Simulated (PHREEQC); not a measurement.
PHREEQC input (ion-association model, phreeqc.dat):

```
SOLUTION 1
  temp 60
  units mmol/kgw
  pH 7 charge
  C(4) 0.056
END
USE solution 1
INCREMENTAL_REACTIONS true
KINETICS 1
  Quartz
    -formula SiO2
    -m0 0.12
    -parms 39 1
  -steps 250000 250000 250000 250000 250000 250000 250000 250000 250000 250000 250000 250000 250000 250000 250000 250000
  -cvode true
EQUILIBRIUM_PHASES 1
  O2(g) -0.68 10
SELECTED_OUTPUT 1
  -reset false
  -pH true
  -pe true
  -ionic_strength true
  -water true
  -kinetic_reactants Quartz
  -totals C Si C(-4) C(4)
  -molalities H+ H4SiO4 CO3-2 OH- O2 HCO3- CO2 (CO2)2 H3SiO4- H2SiO4-2
  -saturation_indices Quartz
PRINT
  -reset false
END
```

Selected output (columns that matter, 16 of 16 rows; time (s) added in front):

```
time (s)	pH	mu	Si	m_H+	m_H4SiO4	m_OH-	m_HCO3-	m_CO2	si_Quartz	k_Quartz	dk_Quartz
250000	5.291	5.131e-06	1.0751e-06	5.1309e-06	1.075e-06	1.8923e-08	5.1118e-06	5.0888e-05	-2.4494	0.12	-1.0751e-06
500000	5.291	5.131e-06	2.1464e-06	5.131e-06	2.1463e-06	1.8923e-08	5.1117e-06	5.0888e-05	-2.1492	0.12	-1.0713e-06
750000	5.291	5.1311e-06	3.2139e-06	5.131e-06	3.2136e-06	1.8922e-08	5.1117e-06	5.0888e-05	-1.9738	0.12	-1.0675e-06
1e+06	5.291	5.1311e-06	4.2776e-06	5.1311e-06	4.2772e-06	1.8922e-08	5.1117e-06	5.0888e-05	-1.8497	0.12	-1.0637e-06
1.25e+06	5.291	5.1312e-06	5.3375e-06	5.1311e-06	5.3371e-06	1.8922e-08	5.1116e-06	5.0888e-05	-1.7535	0.11999	-1.0599e-06
1.5e+06	5.291	5.1312e-06	6.3936e-06	5.1311e-06	6.3931e-06	1.8922e-08	5.1116e-06	5.0888e-05	-1.6751	0.11999	-1.0561e-06
1.75e+06	5.291	5.1313e-06	7.446e-06	5.1312e-06	7.4454e-06	1.8922e-08	5.1115e-06	5.0888e-05	-1.6089	0.11999	-1.0524e-06
2e+06	5.291	5.1313e-06	8.4946e-06	5.1312e-06	8.4939e-06	1.8922e-08	5.1115e-06	5.0888e-05	-1.5517	0.11999	-1.0486e-06
2.25e+06	5.291	5.1313e-06	9.5395e-06	5.1313e-06	9.5387e-06	1.8921e-08	5.1115e-06	5.0888e-05	-1.5013	0.11999	-1.0449e-06
2.5e+06	5.291	5.1314e-06	1.0581e-05	5.1313e-06	1.058e-05	1.8921e-08	5.1114e-06	5.0888e-05	-1.4564	0.11999	-1.0412e-06
2.75e+06	5.291	5.1314e-06	1.1618e-05	5.1314e-06	1.1617e-05	1.8921e-08	5.1114e-06	5.0888e-05	-1.4157	0.11999	-1.0375e-06
3e+06	5.291	5.1315e-06	1.2652e-05	5.1314e-06	1.2651e-05	1.8921e-08	5.1114e-06	5.0888e-05	-1.3787	0.11999	-1.0338e-06
3.25e+06	5.291	5.1315e-06	1.3682e-05	5.1314e-06	1.3681e-05	1.8921e-08	5.1113e-06	5.0888e-05	-1.3447	0.11999	-1.0301e-06
3.5e+06	5.291	5.1316e-06	1.4708e-05	5.1315e-06	1.4707e-05	1.8921e-08	5.1113e-06	5.0888e-05	-1.3133	0.11999	-1.0264e-06
3.75e+06	5.291	5.1316e-06	1.5731e-05	5.1315e-06	1.573e-05	1.8921e-08	5.1112e-06	5.0888e-05	-1.2841	0.11998	-1.0228e-06
4e+06	5.291	5.1316e-06	1.675e-05	5.1316e-06	1.6749e-05	1.892e-08	5.1112e-06	5.0889e-05	-1.2568	0.11998	-1.0191e-06
```

Complexes and solids missing from the database can't appear. At this temperature some constants are extrapolated from 25 °C, and those without enthalpy data are left unchanged.
